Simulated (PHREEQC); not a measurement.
Part of a PHREEQC output (ion-association model, wateq4f.dat) (species under 1e-09 mol/kgw left out):

```
Initial solution 1.

-----------------------------Solution composition------------------------------

	Elements           Molality       Moles

	Cl                2.900e-01   2.900e-01
	Li                2.700e-01   2.700e-01
	N(-3)             4.300e-01   4.300e-01

----------------------------Description of solution----------------------------

                                       pH  =  10.675      Charge balance
                                       pe  =   4.000
                        Activity of water  =   0.983
                 Ionic strength (mol/kgw)  =   2.907e-01
                       Mass of water (kg)  =   1.000e+00
                 Total alkalinity (eq/kg)  =   4.100e-01
                       Temperature (°C)  =  25.00
                  Electrical balance (eq)  =   4.527e-11
 Percent error, 100*(Cat-|An|)/(Cat+|An|)  =   0.00
                               Iterations  =   8
                                  Total H  = 1.123238e+02
                                  Total O  = 5.550690e+01

----------------------------Distribution of species----------------------------

                                               Log       Log       Log    mole V
   Species          Molality    Activity  Molality  Activity     Gamma  cm³/mol

   OH-             6.880e-04   4.654e-04    -3.162    -3.332    -0.170     (0)
   H2O             5.551e+01   9.832e-01     1.744    -0.007     0.000     18.07
Cl            2.900e-01
   Cl-             2.900e-01   1.982e-01    -0.538    -0.703    -0.165     (0)
Li            2.700e-01
   Li+             2.700e-01   1.986e-01    -0.569    -0.702    -0.133     (0)
N(-3)         4.300e-01
   NH3             4.093e-01   4.093e-01    -0.388    -0.388     0.000     (0)
   NH4+            2.069e-02   1.519e-02    -1.684    -1.818    -0.134     (0)

------------------------------Saturation indices-------------------------------

  Phase               SI** log IAP   log K(298 K,   1 atm)

  H2(g)           -29.35    -32.50   -3.15  H2
  H2O(g)           -1.52     -0.01    1.51  H2O
  NH3(g)           -2.16     -0.39    1.77  NH3
  O2(g)           -24.50    -27.40   -2.89  O2

**For a gas, SI = log10(fugacity). Fugacity = pressure * phi / 1 atm.
  For ideal gases, phi = 1.
```

Q: What share of the N does its main species hold, and what mean charge does dissolved N carry?

A: NH3 holds 95 % of the N; over all its species the charge per N is 0.05.

Precipitation was switched off in this run. Rows of some solids may be left out of the saturation table. The pe isn't typed and stays at its default of 4, so the indices of metals, sulfur and redox gases mean little.
